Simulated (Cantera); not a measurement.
## Stirred combustor or abatement burner

A perfectly stirred reactor is fed with C2H6 : O2 : N2 = 1 : 5.47 : 20.6 (molar parts), at 760 Torr; it is adiabatic with a 525 K inlet, and is followed from long to short residence time, starting on the burning branch (τ in s: 0.41, 0.14, 0.048, 0.017, 0.0058, 0.002, 0.00069, 0.00024, 8.2e-05, 2.8e-05).

Detailed kinetics in Cantera: GRI-Mech 3.0 (53 species, 325 reactions).

| τ (s) | T (K) | x C2H6 | x O2 | x HCN | x C2H2 | x C2H |
|---|---|---|---|---|---|---|
| 0.41 | 1937 | 2.05e-7 | 0.0711 | 1.08e-8 | 5.07e-7 | 8.14e-10 |
| 0.14 | 1933 | 5.13e-7 | 0.0711 | 1.18e-8 | 1.00e-6 | 1.96e-9 |
| 0.048 | 1925 | 1.18e-6 | 0.0712 | 1.31e-8 | 1.62e-6 | 4.08e-9 |
| 0.017 | 1911 | 2.52e-6 | 0.0714 | 1.49e-8 | 2.24e-6 | 7.16e-9 |
| 0.0058 | 1887 | 5.46e-6 | 0.0719 | 1.93e-8 | 2.79e-6 | 1.09e-8 |
| 0.0020 | 1849 | 1.20e-5 | 0.0728 | 3.16e-8 | 3.23e-6 | 1.40e-8 |
| 0.00069 | 1793 | 2.83e-5 | 0.0748 | 6.11e-8 | 3.78e-6 | 1.59e-8 |
| 0.00024 | 1711 | 8.02e-5 | 0.0793 | 1.28e-7 | 5.52e-6 | 1.80e-8 |
| 8.2e-5 | 525 | 0.0369 | 0.202 | <1e-12 | <1e-12 | <1e-12 |
| 2.8e-5 | 525 | 0.0369 | 0.202 | <1e-12 | <1e-12 | <1e-12 |
x: mole fraction; the columns are a selection and need not sum to one.
